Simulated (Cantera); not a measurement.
Input (Python, Cantera):

```python
import numpy as np
import cantera as ct

gas = ct.Solution("gri30.yaml")
gas.TPX = 575, 100000, {'CH3OH': 1, 'O2': 1.92, 'N2': 7.5}
flame = ct.FreeFlame(gas, width=0.04)
flame.set_refine_criteria(ratio=3, slope=0.08, curve=0.16)
flame.transport_model = "mixture-averaged"
flame.solve(loglevel=0, auto=True)
flame.transport_model = "multicomponent"
flame.soret_enabled = True
flame.solve(loglevel=0, refine_grid=True)
z, T = flame.grid, flame.T
thick = (T[-1] - T[0]) / np.gradient(T, z).max()
show = ['CH3OH', 'O2', 'H2O2', 'NO', 'C2H', 'CH2CO']
print(f"laminar burning velocity  {flame.velocity[0] * 100:.3f} cm/s")
print(f"burnt temperature         {T[-1]:.1f} K")
print(f"thermal thickness         {thick * 1e3:.4f} mm")
print(f"grid points               {len(z)}")
z0 = z[flame.heat_release_rate.argmax()]
print(f"{'z/mm':>9s}{'T/K':>9s}{'u/(m/s)':>9s}" + "".join(f"{s:>11s}" for s in show))
rows = []
for k in (-3, -2, -1.5, -1, -0.5, -0.25, 0, 0.25, 0.5, 1, 2, 4, 8):
    zz = z0 + k * thick
    rows.append([k * thick, np.interp(zz, z, T), np.interp(zz, z, flame.velocity),
                 *(np.interp(zz, z, flame.X[gas.species_index(s)]) for s in show)])
    print(f"{rows[-1][0] * 1e3:9.3f}{rows[-1][1]:9.1f}{rows[-1][2]:9.3f}" + "".join(f"{x:11.3e}" for x in rows[-1][3:]))
```

It prints:

```
laminar burning velocity  79.757 cm/s
burnt temperature         2158.3 K
thermal thickness         0.3725 mm
grid points               136
     z/mm      T/K  u/(m/s)      CH3OH         O2       H2O2         NO        C2H      CH2CO
   -1.118    575.5    0.799  9.588e-02  1.840e-01  8.592e-07  5.279e-11 -3.059e-20  3.991e-11
   -0.745    579.3    0.806  9.569e-02  1.835e-01  7.667e-06  4.860e-10  1.600e-18  5.830e-10
   -0.559    591.3    0.824  9.524e-02  1.823e-01  2.994e-05  2.022e-09  9.330e-19  3.345e-09
   -0.373    658.0    0.923  9.200e-02  1.764e-01  1.599e-04  1.417e-08  1.129e-17  3.248e-08
   -0.186    960.3    1.378  6.951e-02  1.498e-01  7.590e-04  1.601e-07 -1.953e-16  3.001e-07
   -0.093   1282.4    1.881  3.813e-02  1.195e-01  1.077e-03  5.615e-07  8.328e-14  7.492e-07
    0.000   1641.3    2.462  4.358e-03  8.392e-02  8.941e-05  1.446e-06  2.713e-11  1.340e-06
    0.093   1761.7    2.643  1.877e-05  6.381e-02  6.336e-07  2.496e-06  2.856e-11  1.806e-07
    0.186   1814.6    2.709  3.305e-08  5.505e-02  5.310e-07  3.690e-06  1.608e-12  8.021e-09
    0.373   1890.0    2.802  4.126e-12  4.881e-02  4.108e-07  6.019e-06  2.290e-15  2.114e-11
    0.745   1977.2    2.915  1.760e-16  4.483e-02  2.817e-07  9.946e-06  4.318e-18  1.265e-15
    1.490   2057.7    3.020 -3.204e-18  4.200e-02  1.874e-07  1.609e-05 -9.185e-19 -5.653e-17
    2.980   2115.7    3.094  4.058e-18  4.004e-02  1.326e-07  2.496e-05  4.991e-19  4.240e-17
```

Model: GRI-Mech 3.0 (53 species, 325 reactions), integrated in Cantera. GRI-Mech 3.0 was tuned for natural gas; its chemistry of methanol as a main component is partial and can be far from experiment. Burning velocities carry a grid error of a few per cent, more on coarse grids.
